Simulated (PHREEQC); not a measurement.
Part of a PHREEQC output (ion-association model, phreeqc.dat) (species under 1e-09 mol/kgw left out):

```
Initial solution 1.

-----------------------------Solution composition------------------------------

	Elements           Molality       Moles

	C(4)              6.000e-04   6.000e-04
	Na                1.200e-03   1.200e-03
	P                 7.000e-02   7.000e-02

----------------------------Description of solution----------------------------

                                       pH  =   1.748      Charge balance
                                       pe  =   4.000
    Specific Conductance (µS/cm,  25°C)  = 7048
                        Density (g/cm³)  =   1.00090
                               Volume (L)  =   1.00600
                        Activity of water  =   0.998
                 Ionic strength (mol/kgw)  =   2.133e-02
                       Mass of water (kg)  =   1.000e+00
                 Total alkalinity (eq/kg)  =  -6.880e-02
                       Total CO2 (mol/kg)  =   6.000e-04
                       Temperature (°C)  =  25.00
                  Electrical balance (eq)  =  -1.018e-12
 Percent error, 100*(Cat-|An|)/(Cat+|An|)  =  -0.00
                               Iterations  =  12
                                  Total H  = 1.112212e+02
                                  Total O  = 5.578742e+01

----------------------------Distribution of species----------------------------

                                               Log       Log       Log    mole V
   Species          Molality    Activity  Molality  Activity     Gamma  cm³/mol

   H+              2.012e-02   1.785e-02    -1.696    -1.748    -0.052      0.00
   H2O             5.551e+01   9.984e-01     1.744    -0.001     0.000     18.07
C(4)          6.000e-04
   CO2             6.000e-04   6.029e-04    -3.222    -3.220     0.002     34.43
   HCO3-           1.719e-08   1.500e-08    -7.765    -7.824    -0.059     24.84
   (CO2)2          6.640e-09   6.672e-09    -8.178    -8.176     0.002     68.87
Na            1.200e-03
   Na+             1.200e-03   1.044e-03    -2.921    -2.981    -0.061     -1.32
P             7.000e-02
   H3PO4           4.868e-02   4.891e-02    -1.313    -1.311     0.002     47.41
   H2PO4-          2.132e-02   1.861e-02    -1.671    -1.730    -0.059     33.34
   HPO4-2          1.125e-07   6.472e-08    -6.949    -7.189    -0.240      7.14

------------------------------Saturation indices-------------------------------

  Phase               SI** log IAP   log K(298 K,   1 atm)

  CO2(g)           -1.75     -3.22   -1.47  CO2
  H2(g)           -11.55    -14.65   -3.10  H2
  H2O(g)           -1.50     -0.00    1.50  H2O
  O2(g)           -60.20    -63.09   -2.89  O2

**For a gas, SI = log10(fugacity). Fugacity = pressure * phi / 1 atm.
  For ideal gases, phi = 1.
```

Task: What share of the P does its main species hold, and what mean charge does dissolved P carry?

Result: H3PO4 holds 70 % of the P; over all its species the charge per P is -0.30.

Precipitation was switched off in this run. Species that the database lacks are ignored. Rows of some solids may be left out of the saturation table. The pe isn't typed and stays at its default of 4, so the indices of metals, sulfur and redox gases mean little.
